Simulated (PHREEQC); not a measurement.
Part of a PHREEQC output (ion-association model, wateq4f.dat) (species under 1e-09 mol/kgw left out):

```
Initial solution 1.

-----------------------------Solution composition------------------------------

	Elements           Molality       Moles

	Cl                2.400e-02   2.400e-02
	K                 7.600e-02   7.600e-02
	P                 7.600e-02   7.600e-02

----------------------------Description of solution----------------------------

                                       pH  =   2.606      Charge balance
                                       pe  =   4.000
                        Activity of water  =   0.997
                 Ionic strength (mol/kgw)  =   7.900e-02
                       Mass of water (kg)  =   1.000e+00
                 Total alkalinity (eq/kg)  =  -2.400e-02
                       Temperature (°C)  =  52.00
                  Electrical balance (eq)  =   4.562e-15
 Percent error, 100*(Cat-|An|)/(Cat+|An|)  =   0.00
                               Iterations  =  10
                                  Total H  = 1.111884e+02
                                  Total O  = 5.581022e+01

----------------------------Distribution of species----------------------------

                                               Log       Log       Log    mole V
   Species          Molality    Activity  Molality  Activity     Gamma  cm³/mol

   H+              2.992e-03   2.478e-03    -2.524    -2.606    -0.082      0.00
   H2O             5.551e+01   9.970e-01     1.744    -0.001     0.000     18.25
Cl            2.400e-02
   Cl-             2.400e-02   1.852e-02    -1.620    -1.732    -0.112     (0)
K             7.600e-02
   K+              7.600e-02   5.866e-02    -1.119    -1.232    -0.112     (0)
   KHPO4-          1.810e-07   1.437e-07    -6.742    -6.842    -0.100     (0)
P             7.600e-02
   H2PO4-          5.499e-02   4.366e-02    -1.260    -1.360    -0.100     (0)
   H3PO4           2.101e-02   2.140e-02    -1.678    -1.670     0.008     (0)
   HPO4-2          3.238e-06   1.257e-06    -5.490    -5.901    -0.411     (0)
   KHPO4-          1.810e-07   1.437e-07    -6.742    -6.842    -0.100     (0)

------------------------------Saturation indices-------------------------------

  Phase               SI** log IAP   log K(325 K,   1 atm)

  H2(g)           -13.21    -16.47   -3.26  H2
  H2O(g)           -0.87     -0.00    0.87  H2O
  O2(g)           -48.42    -51.46   -3.04  O2

**For a gas, SI = log10(fugacity). Fugacity = pressure * phi / 1 atm.
  For ideal gases, phi = 1.
```

**Question.** What share of the P does its main species hold, and what mean charge does dissolved P carry?

**Answer.** H2PO4- holds 72 % of the P; over all its species the charge per P is -0.72.

No solid was allowed to form. Species that the database lacks are ignored. H3PO4, which wateq4f.dat lacks, is added to it with the constant of phreeqc.dat. Away from 25 °C the constants follow the database's enthalpies or fits; those with neither stay at their 25 °C values. Rows of some solids may be left out of the saturation table. The pe isn't typed and stays at its default of 4, so the indices of metals, sulfur and redox gases mean little. Solids whose constants lack an enthalpy keep their 25 °C log K in the table.
